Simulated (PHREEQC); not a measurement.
PHREEQC input (ion-association model, wateq4f.dat):

```
SOLUTION_MASTER_SPECIES
  Tma  Tma+  0  Tma  74.145  # tetramethylammonium, taken as a free cation
SOLUTION_SPECIES
  Tma+ = Tma+
    -log_k 0
    -gamma 4.0 0
  PO4-3 + 3H+ = H3PO4  # constants of phreeqc.dat
    -log_k 21.721
    -delta_h -10.1 kJ
SOLUTION 1
  temp 20
  units mol/kgw
  pH 7 charge
  F 0.20642
  Tma 0.00042
  Si 0.011
  N(-3) 0.022
  P 0.0032
  C(4) 1 CO2(g) -2
END
```

Output (species under 1e-12 mol/kgw left out):

```
Initial solution 1.

-----------------------------Solution composition------------------------------

	Elements           Molality       Moles

	C(4)              3.879e-04   3.879e-04  Equilibrium with CO2(g)
	F                 2.064e-01   2.064e-01
	N(-3)             2.200e-02   2.200e-02
	P                 3.200e-03   3.200e-03
	Si                1.100e-02   1.100e-02
	Tma               4.200e-04   4.200e-04

----------------------------Description of solution----------------------------

                                       pH  =   2.014      Charge balance
                                       pe  =   4.000
                        Activity of water  =   0.997
                 Ionic strength (mol/kgw)  =   4.469e-02
                       Mass of water (kg)  =   1.000e+00
                 Total alkalinity (eq/kg)  =  -1.872e-01
                       Total CO2 (mol/kg)  =   3.879e-04
                       Temperature (°C)  =  20.00
                  Electrical balance (eq)  =  -6.152e-15
 Percent error, 100*(Cat-|An|)/(Cat+|An|)  =  -0.00
                               Iterations  =  15
                                  Total H  = 1.112500e+02
                                  Total O  = 5.551979e+01

----------------------------Distribution of species----------------------------

                                               Log       Log       Log    mole V
   Species          Molality    Activity  Molality  Activity     Gamma  cm³/mol

   H+              1.127e-02   9.686e-03    -1.948    -2.014    -0.066      0.00
   H2O             5.551e+01   9.972e-01     1.744    -0.001     0.000     18.05
C(4)          3.879e-04
   CO2             3.878e-04   3.919e-04    -3.411    -3.407     0.004     (0)
   HCO3-           2.003e-08   1.675e-08    -7.698    -7.776    -0.078     (0)
F             2.064e-01
   HF              8.372e-02   8.459e-02    -1.077    -1.073     0.004     (0)
   H2F2            2.205e-02   2.228e-02    -1.657    -1.652     0.004     (0)
   SiF6-2          1.100e-02   5.294e-03    -1.959    -2.276    -0.318     (0)
   F-              7.760e-03   6.365e-03    -2.110    -2.196    -0.086     (0)
   HF2-            2.415e-03   1.981e-03    -2.617    -2.703    -0.086     (0)
N(-3)         2.200e-02
   NH4+            2.200e-02   1.824e-02    -1.658    -1.739    -0.081     (0)
   NH3             7.490e-10   7.490e-10    -9.126    -9.126     0.000     (0)
P             3.200e-03
   H3PO4           1.684e-03   1.701e-03    -2.774    -2.769     0.004     (0)
   H2PO4-          1.516e-03   1.267e-03    -2.819    -2.897    -0.078     (0)
   HPO4-2          1.641e-08   7.896e-09    -7.785    -8.103    -0.318     (0)
Si            1.100e-02
   SiF6-2          1.100e-02   5.294e-03    -1.959    -2.276    -0.318     (0)
   H4SiO4          3.661e-12   3.699e-12   -11.436   -11.432     0.004     (0)
Tma           4.200e-04
   Tma+            4.200e-04   3.464e-04    -3.377    -3.460    -0.084     (0)

------------------------------Saturation indices-------------------------------

  Phase               SI** log IAP   log K(293 K,   1 atm)

  Chalcedony       -7.82    -11.43   -3.61  SiO2
  CO2(g)           -2.00     -3.41   -1.41  CO2
  Cristobalite     -7.77    -11.43   -3.66  SiO2
  H2(g)           -12.03    -15.16   -3.13  H2
  H2O(g)           -1.64     -0.00    1.64  H2O
  NH3(g)          -11.00     -9.13    1.87  NH3
  O2(g)           -60.86    -63.71   -2.85  O2
  Quartz           -7.37    -11.43   -4.06  SiO2
  Silicagel        -8.36    -11.43   -3.07  SiO2
  SiO2(a)          -8.68    -11.43   -2.75  SiO2

**For a gas, SI = log10(fugacity). Fugacity = pressure * phi / 1 atm.
  For ideal gases, phi = 1.
```

This is a speciation only: nothing precipitates in the calculation. Complexes and solids missing from the database can't appear. (CH3)4N+ isn't in the database: it is added as a free cation with an ion size of 4 Å. wateq4f.dat counts part of the HF as a dimer, H2F2, which phreeqc.dat doesn't know; its constant is uncertain. H3PO4, which wateq4f.dat lacks, is added to it with the constant of phreeqc.dat. SiF6-2 is the database's only silicon fluoride. Rows of some solids may be left out of the saturation table. The pe isn't typed and stays at its default of 4, so the indices of metals, sulfur and redox gases mean little.
